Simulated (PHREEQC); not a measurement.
Part of a PHREEQC output (ion-association model, wateq4f.dat) (species under 1e-09 mol/kgw left out):

```
Initial solution 1.

-----------------------------Solution composition------------------------------

	Elements           Molality       Moles

	C(4)              6.300e-03   6.300e-03
	K                 1.940e-04   1.940e-04
	N(5)              3.000e-02   3.000e-02
	S(6)              9.700e-05   9.700e-05

----------------------------Description of solution----------------------------

                                       pH  =   1.583      Charge balance
                                       pe  =   4.000
                        Activity of water  =   0.999
                 Ionic strength (mol/kgw)  =   3.017e-02
                       Mass of water (kg)  =   1.000e+00
                 Total alkalinity (eq/kg)  =  -3.000e-02
                       Total CO2 (mol/kg)  =   6.300e-03
                       Temperature (°C)  =  29.00
                  Electrical balance (eq)  =  -7.454e-19
 Percent error, 100*(Cat-|An|)/(Cat+|An|)  =  -0.00
                               Iterations  =  10
                                  Total H  = 1.110424e+02
                                  Total O  = 5.560920e+01

----------------------------Distribution of species----------------------------

                                               Log       Log       Log    mole V
   Species          Molality    Activity  Molality  Activity     Gamma  cm³/mol

   H+              2.994e-02   2.614e-02    -1.524    -1.583    -0.059      0.00
   H2O             5.551e+01   9.989e-01     1.744    -0.000     0.000     18.09
C(4)          6.300e-03
   CO2             6.300e-03   6.344e-03    -2.201    -2.198     0.003     (0)
   HCO3-           1.319e-07   1.127e-07    -6.880    -6.948    -0.068     (0)
K             1.940e-04
   K+              1.940e-04   1.636e-04    -3.712    -3.786    -0.074     (0)
   KSO4-           2.703e-08   2.310e-08    -7.568    -7.636    -0.068     (0)
N(5)          3.000e-02
   NO3-            3.000e-02   2.518e-02    -1.523    -1.599    -0.076     (0)
S(6)          9.700e-05
   HSO4-           6.134e-05   5.209e-05    -4.212    -4.283    -0.071     (0)
   SO4-2           3.563e-05   1.876e-05    -4.448    -4.727    -0.279     (0)
   KSO4-           2.703e-08   2.310e-08    -7.568    -7.636    -0.068     (0)

------------------------------Saturation indices-------------------------------

  Phase               SI** log IAP   log K(302 K,   1 atm)

  CO2(g)           -0.68     -2.20   -1.51  CO2
  H2(g)           -11.17    -14.33   -3.17  H2
  H2O(g)           -1.41     -0.00    1.41  H2O
  O2(g)           -59.52    -62.44   -2.92  O2

**For a gas, SI = log10(fugacity). Fugacity = pressure * phi / 1 atm.
  For ideal gases, phi = 1.
```

Q: What share of the S does its main species hold, and what mean charge does dissolved S carry?

A: HSO4- holds 63 % of the S; over all its species the charge per S is -1.37.

This is a speciation only: nothing precipitates in the calculation. Rows of some solids may be left out of the saturation table. The pe isn't typed and stays at its default of 4, so the indices of metals, sulfur and redox gases mean little.
